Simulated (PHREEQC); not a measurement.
PHREEQC input (ion-association model, phreeqc.dat):

```
SOLUTION 1
  temp 25
  units mmol/kgw
  pH 7 charge
  F 25.8
  N(-3) 10.9
  Si 2
  P 19
END
```

Output:

```
Initial solution 1.

-----------------------------Solution composition------------------------------

	Elements           Molality       Moles

	F                 2.580e-02   2.580e-02
	N(-3)             1.090e-02   1.090e-02
	P                 1.900e-02   1.900e-02
	Si                2.000e-03   2.000e-03

----------------------------Description of solution----------------------------

                                       pH  =   2.266      Charge balance
                                       pe  =   4.000
    Specific Conductance (µS/cm,  25°C)  = 3081
                        Density (g/cm³)  =   0.99848
                               Volume (L)  =   1.00414
                        Activity of water  =   0.999
                 Ionic strength (mol/kgw)  =   1.897e-02
                       Mass of water (kg)  =   1.000e+00
                 Total alkalinity (eq/kg)  =  -3.390e-02
                       Temperature (°C)  =  25.00
                  Electrical balance (eq)  =  -1.590e-13
 Percent error, 100*(Cat-|An|)/(Cat+|An|)  =  -0.00
                               Iterations  =   8
                                  Total H  = 1.111199e+02
                                  Total O  = 5.558222e+01

----------------------------Distribution of species----------------------------

                                               Log       Log       Log    mole V
   Species          Molality    Activity  Molality  Activity     Gamma  cm³/mol

   H+              6.074e-03   5.414e-03    -2.217    -2.266    -0.050      0.00
   OH-             2.148e-12   1.868e-12   -11.668   -11.729    -0.061     -3.99
   H2O             5.551e+01   9.991e-01     1.744    -0.000     0.000     18.07
F             2.580e-02
   HF              1.195e-02   1.200e-02    -1.923    -1.921     0.002     12.50
   SiF6-2          2.000e-03   1.180e-03    -2.699    -2.928    -0.229     42.97
   F-              1.699e-03   1.478e-03    -2.770    -2.830    -0.061     -1.22
   HF2-            7.789e-05   6.802e-05    -4.109    -4.167    -0.059     22.16
H(0)          4.132e-16
   H2              2.066e-16   2.075e-16   -15.685   -15.683     0.002     28.61
N(-3)         1.090e-02
   NH4+            1.090e-02   9.426e-03    -1.963    -2.026    -0.063     18.05
   NH3             9.878e-10   9.921e-10    -9.005    -9.003     0.002     24.42
O(0)          0.000e+00
   O2              0.000e+00   0.000e+00   -61.017   -61.015     0.002     30.40
P             1.900e-02
   H2PO4-          1.120e-02   9.832e-03    -1.951    -2.007    -0.056     33.33
   H3PO4           7.803e-03   7.837e-03    -2.108    -2.106     0.002     47.41
   HPO4-2          1.911e-07   1.127e-07    -6.719    -6.948    -0.229      7.11
   PO4-3           3.221e-17   9.388e-18   -16.492   -17.027    -0.535    -22.36
Si            2.000e-03
   SiF6-2          2.000e-03   1.180e-03    -2.699    -2.928    -0.229     42.97
   H4SiO4          8.648e-08   8.686e-08    -7.063    -7.061     0.002     52.08
   H3SiO4-         2.713e-15   2.366e-15   -14.567   -14.626    -0.059     28.07
   H2SiO4-2        4.999e-26   2.972e-26   -25.301   -25.527    -0.226     (0)

------------------------------Saturation indices-------------------------------

  Phase               SI** log IAP   log K(298 K,   1 atm)

  Chalcedony       -3.51     -7.06   -3.55  SiO2
  H2(g)           -12.58    -15.68   -3.10  H2
  H2O(g)           -1.50     -0.00    1.50  H2O
  NH3(g)          -10.80     -9.00    1.80  NH3
  O2(g)           -58.12    -61.01   -2.89  O2
  Quartz           -3.08     -7.06   -3.98  SiO2
  SiO2(a)          -4.35     -7.06   -2.71  SiO2

**For a gas, SI = log10(fugacity). Fugacity = pressure * phi / 1 atm.
  For ideal gases, phi = 1.
```

This is a speciation only: nothing precipitates in the calculation. SiF6-2 is the database's only silicon fluoride. Rows of some solids may be left out of the saturation table. The pe isn't typed and stays at its default of 4, so the indices of metals, sulfur and redox gases mean little. The printed conductance leaves out ions that have no diffusion coefficient in the database.
